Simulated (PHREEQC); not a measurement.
Predominance of Mn at 25 °C: total Mn 3e-06 mol/kgw, Cl 0.0056, in an inert sodium salt; pH is set by adding NaOH or an inert acid, and the ionic strength runs from 0.018 to 0.15 mol/kgw over the map. No CO2 enters from the air. The second axis is pe, inside the stability field of water, with full redox equilibrium. Only these solids could form: Pyrochroite, Pyrolusite, Manganite, Hausmannite, Bixbyite.  Each point names the form that holds most of the Mn.

Model: ion-association model, wateq4f.dat, run in PHREEQC.

**Question.** Which form predominates at each of these points? (1) pH 13, pe -10 (Eh -0.59 V); (2) pH 1, pe 7 (Eh 0.41 V); (3) pH 11, pe 8 (Eh 0.47 V); (4) pH 13, pe -2 (Eh -0.12 V); (5) pH 12, pe -6 (Eh -0.35 V); (6) pH 6, pe 8 (Eh 0.47 V); (7) pH 11, pe 0 (Eh 0.00 V).

**Answer.** (1) Pyrochroite (solid); (2) Mn+2; (3) Pyrolusite (solid); (4) Hausmannite (solid); (5) Pyrochroite (solid); (6) Mn+2; (7) Hausmannite (solid).

Phases and species missing from the database can't appear, and slow reactions may keep a real system off this map.  Bromine and chlorine redox is not in the database.
